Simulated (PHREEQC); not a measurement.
TMAH is added in steps, without added water, to 1 kg of water holding 4.4 mmol/kgw HCl, 1.7 mmol/kgw FeCl3 and 0.98 mmol/kgw KCl, at 25 °C. Oxygen alone is held at its pressure in air (log pO2 = -0.68). No CO2 enters from the air. The run lets Fe(OH)3(a) precipitate or redissolve, and no other solid.

Base run: PHREEQC, ion-association model, wateq4f.dat. Each further column changes one thing. The table gives FeOH+2 (mol/kgw).

```json
[
 {"TMAH added (mol)": "0", "base": "0.000678", "diluted 10-fold with water": "0.000106", "FeCl3 from 0.0017 to 0.00034 mol/kgw": "0.000159", "8.2e-05 mol/kgw (NH4)2HPO4 added": "0.000644", "no solid may form": "0.000678"},
 {"TMAH added (mol)": "0.0008333", "base": "0.000730", "diluted 10-fold with water": "4.58e-6", "FeCl3 from 0.0017 to 0.00034 mol/kgw": "0.000173", "8.2e-05 mol/kgw (NH4)2HPO4 added": "0.000695", "no solid may form": "0.000730"},
 {"TMAH added (mol)": "0.001667", "base": "0.000788", "diluted 10-fold with water": "0", "FeCl3 from 0.0017 to 0.00034 mol/kgw": "0.000189", "8.2e-05 mol/kgw (NH4)2HPO4 added": "0.000750", "no solid may form": "0.000788"},
 {"TMAH added (mol)": "0.0025", "base": "0.000851", "diluted 10-fold with water": "0", "FeCl3 from 0.0017 to 0.00034 mol/kgw": "0.000206", "8.2e-05 mol/kgw (NH4)2HPO4 added": "0.000811", "no solid may form": "0.000851"},
 {"TMAH added (mol)": "0.002917", "base": "0.000884", "diluted 10-fold with water": "0", "FeCl3 from 0.0017 to 0.00034 mol/kgw": "0.000214", "8.2e-05 mol/kgw (NH4)2HPO4 added": "0.000843", "no solid may form": "0.000884"},
 {"TMAH added (mol)": "0.00375", "base": "0.000948", "diluted 10-fold with water": "0", "FeCl3 from 0.0017 to 0.00034 mol/kgw": "0.000222", "8.2e-05 mol/kgw (NH4)2HPO4 added": "0.000905", "no solid may form": "0.000948"},
 {"TMAH added (mol)": "0.004583", "base": "0.000997", "diluted 10-fold with water": "0", "FeCl3 from 0.0017 to 0.00034 mol/kgw": "0.000128", "8.2e-05 mol/kgw (NH4)2HPO4 added": "0.000954", "no solid may form": "0.000997"},
 {"TMAH added (mol)": "0.005417", "base": "0.000862", "diluted 10-fold with water": "0", "FeCl3 from 0.0017 to 0.00034 mol/kgw": "4.88e-9", "8.2e-05 mol/kgw (NH4)2HPO4 added": "0.000827", "no solid may form": "0.000997"},
 {"TMAH added (mol)": "0.00625", "base": "0.000681", "diluted 10-fold with water": "0", "FeCl3 from 0.0017 to 0.00034 mol/kgw": "0", "8.2e-05 mol/kgw (NH4)2HPO4 added": "0.000644", "no solid may form": "0.000867"},
 {"TMAH added (mol)": "0.007083", "base": "0.000492", "diluted 10-fold with water": "0", "FeCl3 from 0.0017 to 0.00034 mol/kgw": "0", "8.2e-05 mol/kgw (NH4)2HPO4 added": "0.000454", "no solid may form": "0.000511"},
 {"TMAH added (mol)": "0.0075", "base": "0.000396", "diluted 10-fold with water": "0", "FeCl3 from 0.0017 to 0.00034 mol/kgw": "0", "8.2e-05 mol/kgw (NH4)2HPO4 added": "0.000358", "no solid may form": "0.000241"},
 {"TMAH added (mol)": "0.008333", "base": "0.000203", "diluted 10-fold with water": "0", "FeCl3 from 0.0017 to 0.00034 mol/kgw": "0", "8.2e-05 mol/kgw (NH4)2HPO4 added": "0.000166", "no solid may form": "1.22e-6"},
 {"TMAH added (mol)": "0.009167", "base": "3.21e-5", "diluted 10-fold with water": "0", "FeCl3 from 0.0017 to 0.00034 mol/kgw": "0", "8.2e-05 mol/kgw (NH4)2HPO4 added": "1.01e-5", "no solid may form": "5.15e-8"},
 {"TMAH added (mol)": "0.01", "base": "0", "diluted 10-fold with water": "0", "FeCl3 from 0.0017 to 0.00034 mol/kgw": "0", "8.2e-05 mol/kgw (NH4)2HPO4 added": "0", "no solid may form": "2.14e-10"}
]
```

(CH3)4N+ isn't in the database: it is added as a free cation with an ion size of 4 Å. H3PO4, which wateq4f.dat lacks, is added to it with the constant of phreeqc.dat. In at least one series the solution becomes supersaturated in solids that the run did not let form, among them Fe(OH)3(a). Solids allowed in the column '8.2e-05 mol/kgw (NH4)2HPO4 added': Fe(OH)3(a), Strengite.
